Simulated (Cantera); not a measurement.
Cantera run, input and output.

```python
import numpy as np
import cantera as ct

gas = ct.Solution("gri30.yaml")
gas.TPX = 1075, 180000, {'C2H6': 0.014, 'O2': 0.014, 'N2': 1}
reactor = ct.IdealGasConstPressureReactor(gas, energy="off", clone=False)
net = ct.ReactorNet([reactor])
net.rtol, net.atol = 1e-08, 1e-18
show = ['C2H6', 'O2', 'N2O', 'CH4', 'H', 'HCN']
times = np.geomspace(0.0003, 3, 14)

steps = ct.SolutionArray(gas, extra=["t"])
rows = []
print(f"{'t/s':>10s}{'T/K':>9s}{'P/Pa':>11s}" + "".join(f"{s:>11s}" for s in show))
for t in times:
    while net.time < t:
        t_next = net.step()
        steps.append(gas.state, t=t_next)
    rows.append([np.interp(t, steps.t, y) for y in (steps.T, steps.P, *steps(*show).X.T)])
    print(f"{t:10.3e}{rows[-1][0]:9.1f}{rows[-1][1]:11.4g}" + "".join(f"{x:11.3e}" for x in rows[-1][2:]))
rate = np.gradient(steps.T, steps.t)
print("integrator steps:", len(steps.t))
if steps.T.max() > steps.T[0] + 200:
    print(f"time of steepest temperature rise: {steps.t[rate.argmax()]:.4e} s")
gas.TPX = 1075, 180000, {'C2H6': 0.014, 'O2': 0.014, 'N2': 1}
gas.equilibrate("TP")
print(f"equilibrium (TP): T = {gas.T:.1f} K  " + "  ".join(f"{s} {gas[s].X[0]:.3e}" for s in show))
```

Result:

```
       t/s      T/K       P/Pa       C2H6         O2        N2O        CH4          H        HCN
 3.000e-04   1075.0    1.8e+05  1.362e-02  1.362e-02  1.003e-14  4.751e-08  3.778e-10  4.106e-23
 6.093e-04   1075.0    1.8e+05  1.362e-02  1.362e-02  7.809e-14  1.576e-07  6.495e-10  2.644e-22
 1.237e-03   1075.0    1.8e+05  1.362e-02  1.362e-02  5.225e-13  4.421e-07  9.814e-10  1.585e-21
 2.513e-03   1075.0    1.8e+05  1.362e-02  1.362e-02  2.918e-12  1.002e-06  1.346e-09  7.303e-21
 5.104e-03   1075.0    1.8e+05  1.361e-02  1.361e-02  1.362e-11  1.913e-06  2.011e-09  3.172e-20
 1.037e-02   1075.0    1.8e+05  1.359e-02  1.361e-02  5.590e-11  3.285e-06  3.801e-09  1.898e-19
 2.105e-02   1075.0    1.8e+05  1.351e-02  1.358e-02  2.152e-10  5.254e-06  9.387e-09  1.722e-18
 4.275e-02   1075.0    1.8e+05  1.296e-02  1.339e-02  8.321e-10  8.164e-06  3.281e-08  3.011e-17
 8.683e-02   1075.0    1.8e+05  3.081e-03  6.967e-03  4.346e-09  2.382e-04  2.325e-06  1.840e-11
 1.763e-01   1075.0    1.8e+05  2.935e-04  2.454e-04  5.610e-09  1.816e-03  2.867e-07  1.909e-10
 3.581e-01   1075.0    1.8e+05  1.670e-04  4.082e-05  5.506e-09  2.178e-03  8.926e-08  1.971e-10
 7.273e-01   1075.0    1.8e+05  1.205e-04  1.074e-05  5.326e-09  2.295e-03  3.691e-08  1.980e-10
 1.477e+00   1075.0    1.8e+05  9.664e-05  2.940e-06  5.067e-09  2.350e-03  2.039e-08  1.982e-10
 3.000e+00   1075.0    1.8e+05  8.184e-05  5.559e-07  4.649e-09  2.384e-03  1.460e-08  1.983e-10
integrator steps: 2170
equilibrium (TP): T = 1075.0 K  C2H6 3.759e-10  O2 3.013e-24  N2O 3.132e-20  CH4 2.111e-04  H 2.166e-09  HCN 8.517e-06
```

Cantera simulation using GRI-Mech 3.0 (53 species, 325 reactions); the numbers are that mechanism's predictions, not measurements.
